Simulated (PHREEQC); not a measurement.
Predominance of As at 40 °C: total As 3e-06 mol/kgw, in an inert sodium salt; pH is set by adding NaOH or an inert acid, and the ionic strength runs from 0.0010 to 0.45 mol/kgw over the map. No CO2 enters from the air. The second axis is pe, inside the stability field of water, with full redox equilibrium. The run lets Arsenolite, As_native precipitate or redissolve, and no other solid.  Each point names the form that holds most of the As.

The numbers come from PHREEQC with the ion-association model, wateq4f.dat.

### Question
Which form predominates at each of these points? (1) pH 9, pe 8 (Eh 0.50 V); (2) pH 1, pe 14 (Eh 0.87 V); (3) pH 4, pe 10 (Eh 0.62 V); (4) pH 13, pe -5 (Eh -0.31 V); (5) pH 7, pe -3 (Eh -0.19 V).

### Answer
(1) HAsO4-2; (2) H3AsO4 (aq); (3) H2AsO4-; (4) AsO4-3; (5) H3AsO3 (aq).

Phases and species missing from the database can't appear, and slow reactions may keep a real system off this map. At this temperature some constants are extrapolated from 25 °C, and those without enthalpy data are left unchanged.
